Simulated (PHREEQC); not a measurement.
Predominance of Mn at 25 °C: total Mn 0.001 mol/kgw, in an inert sodium salt; pH is set by adding NaOH or an inert acid, and the ionic strength runs from 0.015 to 0.15 mol/kgw over the map. No CO2 enters from the air. The second axis is pe, inside the stability field of water, with full redox equilibrium. Only these solids could form: Pyrochroite, Pyrolusite, Manganite, Hausmannite, Bixbyite.  Each point names the form that holds most of the Mn.

Equilibrium calculation in PHREEQC: ion-association model, wateq4f.dat.

### Question
At pe = -6, how does the predominant form change with pH (grid from 8 to 13, step 1)?

### Answer
Mn+2 at pH 8 to 9; Pyrochroite (solid) at pH 10 to 13.

### Question
At pe = 6, how does the predominant form change with pH (grid from 1 to 13, step 1)?

### Answer
Mn+2 at pH 1 to 7; Hausmannite (solid) at pH 8; Bixbyite (solid) at pH 9 to 10; Pyrolusite (solid) at pH 11 to 13.

Phases and species missing from the database can't appear, and slow reactions may keep a real system off this map.
